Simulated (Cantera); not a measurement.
What does this Cantera script print?

```python
import numpy as np
import cantera as ct

gas_names = """
    C CCL CCL2 CCL3 CCL4 CH CHCL CHCL3 CH2 CH2CL2 CH3 CH3CL CH4 C2 C2CL2 C2CL4 C2CL6 C2H C2HCL
    C2H2,acetylene C2H2,vinylidene C2H3,vinyl C2H4 C2H5 C2H6 C3 C3H3,propargyl C3H4,allene C3H4,propyne
    C3H4,cyclo- C3H5,allyl C3H6,propylene C3H6,cyclo- C3H7,n-propyl C3H7,i-propyl C3H8 C4 C4H2
    C4H4,1,3-cyclo- C4H6,butadiene C4H6,2-butyne C4H6,cyclo- C4H8,1-butene C4H8,cis2-buten
    C4H8,tr2-butene C4H8,isobutene C4H8,cyclo- C4H9,n-butyl C4H9,i-butyl C4H9,s-butyl C4H9,t-butyl
    C4H10,isobutane C4H10,n-butane C5 C5H6,1,3cyclo- C5H8,cyclo- C5H10,1-pentene C5H10,cyclo-
    C5H11,pentyl C5H11,t-pentyl C5H12,n-pentane C5H12,i-pentane CH3C(CH3)2CH3 C6H2 C6H5,phenyl C6H6
    C6H10,cyclo- C6H12,1-hexene C6H12,cyclo- C6H13,n-hexyl C7H7,benzyl C7H8 C7H14,1-heptene
    C7H15,n-heptyl C7H16,n-heptane C8H8,styrene C8H10,ethylbenz C8H16,1-octene C8H17,n-octyl
    C8H18,isooctane C8H18,n-octane C9H19,n-nonyl C10H8,naphthale C10H21,n-decyl C12H9,o-bipheny
    C12H10,bipheny CL CL2 H HCL H2 Si SiC SiC2 SiC4H12 SiCL SiCL2 SiCL3 SiCL4 SiH SiHCL3 SiH2 SiH2CL2
    SiH3 SiH3CL SiH4 Si2 Si2C Si3
""".split()
cond_names = """
    C(gr) C6H6(L) C7H8(L) C8H18(L),n-octa Si(cr) Si(L) SiC(b)
""".split()


def load(file, names, dense=False):
    # The tables refer to 1 bar. Condensed volumes are neglected.
    table = {s.name: s for s in ct.Species.list_from_file(file)}
    out = []
    for n in names:
        d = dict(table[n].input_data)
        d["thermo"] = dict(d["thermo"], **{"reference-pressure": 1e5})
        if dense:
            d["equation-of-state"] = {"model": "constant-volume", "density": "1e6 g/cm^3"}
        out.append(ct.Species.from_dict(d))
    return out


gas = ct.Solution(thermo="ideal-gas", species=load("nasa_gas.yaml", gas_names))
cond = {s.name: ct.Solution(thermo="fixed-stoichiometry", species=[s], name=s.name)
        for s in load("nasa_condensed.yaml", cond_names, dense=True)}
atoms = {
    'CH3SiCl3': {'C': 1, 'H': 3, 'Si': 1, 'CL': 3},
    'C3H8': {'C': 3, 'H': 8},
    'H2': {'H': 2},
}
top_T = {'C(gr)': 4500, 'SiC(b)': 3050}  # K; cautious upper limits of use, not melting points


def equilibrate(T, P, feed):
    n = {}
    for name, mol in feed.items():
        for a, k in atoms[name].items():
            n[a] = n.get(a, 0.0) + k * mol
    gas.TPX = T, P, n
    mass = sum(n.values()) * gas.mean_molecular_weight
    gas.equilibrate("TP")
    valid = [c for c in cond.values() if c.min_temp <= T <= top_T.get(c.name, c.max_temp)]
    mix = ct.Mixture([(gas, mass / gas.mean_molecular_weight)] + [(c, 0.0) for c in valid])
    mix.T, mix.P = T, P
    mix.equilibrate("TP", solver="vcs", rtol=1e-11, max_steps=5000)
    return mix


results = []
feed = {'CH3SiCl3': 1, 'C3H8': 0.11, 'H2': 20}  # mol
P = 29000  # Pa
for T in [2150, 2200, 2250, 2300, 2350, 2400, 2450, 2500]:
    mix = equilibrate(T, P, feed)
    results.append((T, P, feed, dict(zip(mix.species_names, mix.species_moles))))

top = {s: max(r[3][s] / sum(r[3][g] for g in gas_names) for r in results) for s in gas_names}
cols = sorted((s for s in top if top[s] > 0.001), key=lambda s: -top[s])[:5]
seen = [c for c in cond_names if any(r[3].get(c, 0) > 1e-12 for r in results)]
print("log10 of partial pressures in bar; condensed amounts in mol")
print(f"{'T/K':>10s}" + "".join(f"{s[:9]:>10s}" for s in cols + seen))
for T, P, feed, n in results:
    ng = sum(n[g] for g in gas_names)
    print(f"{T:10.4g}" + "".join(f"{np.log10(max(n[s] / ng * P / 1e5, 1e-99)):10.3f}" for s in cols)
          + "".join(f"{n.get(c, 0):10.4g}" for c in seen))
```

Output:

```
log10 of partial pressures in bar; condensed amounts in mol
       T/K        H2       HCL         H C2H2,acet     SiCL2     C(gr)    SiC(b)
      2150    -0.600    -1.457    -2.675    -3.313    -3.044    0.3272    0.9213
      2200    -0.601    -1.461    -2.550    -3.192    -3.005    0.3118    0.9109
      2250    -0.603    -1.465    -2.431    -3.078    -2.968     0.292    0.8979
      2300    -0.605    -1.470    -2.317    -2.969    -2.935    0.2676    0.8807
      2350    -0.608    -1.476    -2.208    -2.866    -2.904     0.239    0.8566
      2400    -0.611    -1.483    -2.104    -2.768    -2.877    0.2072    0.8215
      2450    -0.616    -1.491    -2.005    -2.675    -2.852    0.1742    0.7682
      2500    -0.622    -1.500    -1.911    -2.588    -2.831    0.1434    0.6855
```

Equilibrium computed with Cantera from the NASA thermochemical tables; the gas is ideal and each condensed phase is pure. The feed counts by its element totals alone. The tables' values for SiCl, SiCl3 are old estimates; treat these amounts as uncertain. Gases not in the tables: Si2H6 and higher silanes.
